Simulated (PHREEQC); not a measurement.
PHREEQC input (Pitzer model, pitzer.dat):

```
SOLUTION 1
  temp 68
  units mmol/kgw
  pH 7 charge
  C(4) 64
  Na 79
END
```

Output (species under 1e-12 mol/kgw left out):

```
Initial solution 1.

-----------------------------Solution composition------------------------------

	Elements           Molality       Moles

	C(4)              6.400e-02   6.400e-02
	Na                7.900e-02   7.900e-02

----------------------------Description of solution----------------------------

                                       pH  =   9.189      Charge balance
                                       pe  =   4.000
    Specific Conductance (µS/cm,  68°C)  = 14041
                        Density (g/cm³)  =   0.98325
                               Volume (L)  =   1.02285
                        Activity of water  =   0.998
                 Ionic strength (mol/kgw)  =   9.375e-02
                       Mass of water (kg)  =   1.000e+00
                 Total alkalinity (eq/kg)  =   7.900e-02
                       Total CO2 (mol/kg)  =   6.400e-02
                       Temperature (°C)  =  68.00
                  Electrical balance (eq)  =  -7.489e-14
 Percent error, 100*(Cat-|An|)/(Cat+|An|)  =  -0.00
                               Iterations  =  13
                         Gamma iterations  =   3
                      Osmotic coefficient  =   0.89442
                         Density of water  =   0.97889
                                  Total H  = 1.110619e+02
                                  Total O  = 5.569846e+01

----------------------------Distribution of species----------------------------

                                                    MacInnes  MacInnes
                                MacInnes       Log       Log       Log    mole V
   Species          Molality    Activity  Molality  Activity     Gamma  cm³/mol

   OH-             2.978e-04   2.259e-04    -3.526    -3.646    -0.120     -3.68
   H+              9.392e-10   6.464e-10    -9.027    -9.189    -0.162      0.00
   H2O             5.551e+01   9.977e-01     1.744    -0.001     0.000     18.40
C(4)          6.400e-02
   HCO3-           4.920e-02   4.015e-02    -1.308    -1.396    -0.088     26.29
   CO3-2           1.475e-02   4.495e-03    -1.831    -2.347    -0.516     -2.27
   CO2             5.044e-05   5.113e-05    -4.297    -4.291     0.006     36.65
Na            7.900e-02
   Na+             7.900e-02   6.033e-02    -1.102    -1.219    -0.117      0.24

------------------------------Saturation indices-------------------------------

  Phase               SI** log IAP   log K(341 K,   1 atm)

  CO2(g)           -2.46     -4.29   -1.83  CO2
  H2O(g)           -0.55     -0.00    0.55  H2O
  Nahcolite        -2.01    -12.76  -10.74  NaHCO3
  Natron           -3.97     -4.80   -0.82  Na2CO3:10H2O
  Trona            -6.16    -17.54  -11.38  Na3H(CO3)2:2H2O

**For a gas, SI = log10(fugacity). Fugacity = pressure * phi / 1 atm.
  For ideal gases, phi = 1.
```

This is a speciation only: nothing precipitates in the calculation. Complexes and solids missing from the database can't appear. Away from 25 °C the constants follow the database's enthalpies or fits; those with neither stay at their 25 °C values. Rows of some solids may be left out of the saturation table. The pe isn't typed and stays at its default of 4, so the indices of metals, sulfur and redox gases mean little. Solids whose constants lack an enthalpy keep their 25 °C log K in the table.
